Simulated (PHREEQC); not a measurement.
PHREEQC input (ion-association model, wateq4f.dat):

```
SOLUTION_SPECIES
  PO4-3 + 3H+ = H3PO4  # constants of phreeqc.dat
    -log_k 21.721
    -delta_h -10.1 kJ
SOLUTION 1
  temp 25
  units mol/kgw
  pH 7 charge
  P 0.224
  K 0.108
  C(4) 1 CO2(g) 0
END
```

Output (species under 1e-08 mol/kgw left out):

```
Initial solution 1.

-----------------------------Solution composition------------------------------

	Elements           Molality       Moles

	C(4)              3.314e-02   3.314e-02  Equilibrium with CO2(g)
	K                 1.080e-01   1.080e-01
	P                 2.240e-01   2.240e-01

----------------------------Description of solution----------------------------

                                       pH  =   2.093      Charge balance
                                       pe  =   4.000
                        Activity of water  =   0.994
                 Ionic strength (mol/kgw)  =   1.179e-01
                       Mass of water (kg)  =   1.000e+00
                 Total alkalinity (eq/kg)  =  -1.160e-01
                       Total CO2 (mol/kg)  =   3.314e-02
                       Temperature (°C)  =  25.00
                  Electrical balance (eq)  =   7.786e-11
 Percent error, 100*(Cat-|An|)/(Cat+|An|)  =   0.00
                               Iterations  =  14
                                  Total H  = 1.115764e+02
                                  Total O  = 5.646849e+01

----------------------------Distribution of species----------------------------

                                               Log       Log       Log    mole V
   Species          Molality    Activity  Molality  Activity     Gamma  cm³/mol

   H+              9.864e-03   8.075e-03    -2.006    -2.093    -0.087      0.00
   H2O             5.551e+01   9.936e-01     1.744    -0.003     0.000     18.07
C(4)          3.314e-02
   CO2             3.313e-02   3.405e-02    -1.480    -1.468     0.012     (0)
   HCO3-           2.394e-06   1.863e-06    -5.621    -5.730    -0.109     (0)
K             1.080e-01
   K+              1.080e-01   8.122e-02    -0.967    -1.090    -0.124     (0)
   KHPO4-          1.435e-07   1.117e-07    -6.843    -6.952    -0.109     (0)
P             2.240e-01
   H2PO4-          1.179e-01   9.173e-02    -0.929    -1.037    -0.109     (0)
   H3PO4           1.061e-01   1.091e-01    -0.974    -0.962     0.012     (0)
   HPO4-2          1.978e-06   7.053e-07    -5.704    -6.152    -0.448     (0)
   KHPO4-          1.435e-07   1.117e-07    -6.843    -6.952    -0.109     (0)

------------------------------Saturation indices-------------------------------

  Phase               SI** log IAP   log K(298 K,   1 atm)

  CO2(g)            0.00     -1.47   -1.47  CO2
  H2(g)           -12.19    -15.34   -3.15  H2
  H2O(g)           -1.51     -0.00    1.51  H2O
  O2(g)           -58.82    -61.71   -2.89  O2

**For a gas, SI = log10(fugacity). Fugacity = pressure * phi / 1 atm.
  For ideal gases, phi = 1.
```

Precipitation was switched off in this run. H3PO4, which wateq4f.dat lacks, is added to it with the constant of phreeqc.dat. Rows of some solids may be left out of the saturation table. The pe isn't typed and stays at its default of 4, so the indices of metals, sulfur and redox gases mean little.
